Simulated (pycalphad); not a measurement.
All values are pycalphad results on the COST 507 light-alloy database (1999) (1 atm), not direct measurements. These are 1990s assessments: newer ones move some temperatures and phases. The system is extrapolated from its subsystems; higher-order compounds may be missing. Diffusion is slow at the low end, where real alloys seldom reach equilibrium.

Question: How does the equilibrium phase assembly of Ti-0.25Fe-5.79Si-0.62Mn (at.%) change on cooling from 2250 K to 530 K?

Answer: 
```tsv
T (K)	phases above	phases below
1822.4	liquid	bcc + liquid
1601.5	bcc + liquid	bcc + liquid + SI3TI5
1600.1	bcc + liquid + SI3TI5	bcc + SI3TI5
1424 ± 1	bcc + SI3TI5	bcc + SI3TI5 + SITI3
1422.9	bcc + SI3TI5 + SITI3	bcc + SITI3
1115.7	bcc + SITI3	bcc + hcp + SITI3
780.3	bcc + hcp + SITI3	bcc + hcp + LAVES_C14 + SITI3
779.7	bcc + hcp + LAVES_C14 + SITI3	hcp + LAVES_C14 + SITI3
```
Changes were sought between steps of 40 K, so a narrower field can be missed.

Database names, with the compositions (at.%) that they take in these runs: SI3TI5: Ti 64 Si 36; SITI3: Ti 75 Si 25; LAVES_C14: Mn 40-46 Ti 35-40 Fe 19.
